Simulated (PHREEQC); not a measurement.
Part of a PHREEQC output (ion-association model, phreeqc.dat) (species under 1e-09 mol/kgw left out):

```
Initial solution 1.

-----------------------------Solution composition------------------------------

	Elements           Molality       Moles

	Fe(2)             9.500e-04   9.500e-04
	S(6)              9.595e-02   9.595e-02
	Zn                9.500e-02   9.500e-02

----------------------------Description of solution----------------------------

                                       pH  =   5.551      Charge balance
                                       pe  =   4.000
    Specific Conductance (µS/cm,  25°C)  = 7048
                        Density (g/cm³)  =   1.01238
                               Volume (L)  =   1.00306
                        Activity of water  =   0.998
                 Ionic strength (mol/kgw)  =   1.944e-01
                       Mass of water (kg)  =   1.000e+00
                 Total alkalinity (eq/kg)  =   1.515e-16
                       Temperature (°C)  =  25.00
                  Electrical balance (eq)  =  -1.333e-13
 Percent error, 100*(Cat-|An|)/(Cat+|An|)  =  -0.00
                               Iterations  =   8
                                  Total H  = 1.110124e+02
                                  Total O  = 5.589002e+01

----------------------------Distribution of species----------------------------

                                               Log       Log       Log    mole V
   Species          Molality    Activity  Molality  Activity     Gamma  cm³/mol

   H+              3.519e-06   2.811e-06    -5.454    -5.551    -0.098      0.00
   OH-             5.066e-09   3.593e-09    -8.295    -8.445    -0.149     -3.51
   H2O             5.551e+01   9.977e-01     1.744    -0.001     0.000     18.07
Fe(2)         9.500e-04
   Fe+2            5.846e-04   1.930e-04    -3.233    -3.714    -0.481    -21.26
   FeSO4           3.654e-04   3.821e-04    -3.437    -3.418     0.019     18.97
   FeOH+           2.925e-08   2.166e-08    -7.534    -7.664    -0.130     (0)
   FeHSO4+         9.443e-09   7.060e-09    -8.025    -8.151    -0.126     (0)
S(6)          9.595e-02
   SO4-2           3.768e-02   1.113e-02    -1.424    -1.953    -0.529     16.06
   ZnSO4           3.605e-02   3.770e-02    -1.443    -1.424     0.019     21.71
   Zn(SO4)2-2      1.092e-02   3.412e-03    -1.962    -2.467    -0.505    -10.15
   FeSO4           3.654e-04   3.821e-04    -3.437    -3.418     0.019     18.97
   HSO4-           4.070e-06   3.043e-06    -5.390    -5.517    -0.126     40.65
   FeHSO4+         9.443e-09   7.060e-09    -8.025    -8.151    -0.126     (0)
Zn            9.500e-02
   Zn+2            4.802e-02   1.444e-02    -1.319    -1.840    -0.522    -24.49
   ZnSO4           3.605e-02   3.770e-02    -1.443    -1.424     0.019     21.71
   Zn(SO4)2-2      1.092e-02   3.412e-03    -1.962    -2.467    -0.505    -10.15
   ZnOH+           7.520e-06   5.622e-06    -5.124    -5.250    -0.126     (0)
   Zn(OH)2         2.191e-08   2.291e-08    -7.659    -7.640     0.019     (0)

------------------------------Saturation indices-------------------------------

  Phase               SI** log IAP   log K(298 K,   1 atm)

  H2(g)           -19.15    -22.25   -3.10  H2
  H2O(g)           -1.50     -0.00    1.50  H2O
  Melanterite      -3.47     -5.67   -2.21  FeSO4:7H2O
  O2(g)           -44.98    -47.88   -2.89  O2
  Zn(OH)2(e)       -2.24      9.26   11.50  Zn(OH)2

**For a gas, SI = log10(fugacity). Fugacity = pressure * phi / 1 atm.
  For ideal gases, phi = 1.
```

Problem. What share of the Zn does its main species hold, and what mean charge does dissolved Zn carry?

Solution. Zn+2 holds 51 % of the Zn; over all its species the charge per Zn is 0.78.

Precipitation was switched off in this run. Complexes and solids missing from the database can't appear. Rows of some solids may be left out of the saturation table. The pe isn't typed and stays at its default of 4, so the indices of metals, sulfur and redox gases mean little. The printed conductance leaves out ions that have no diffusion coefficient in the database.
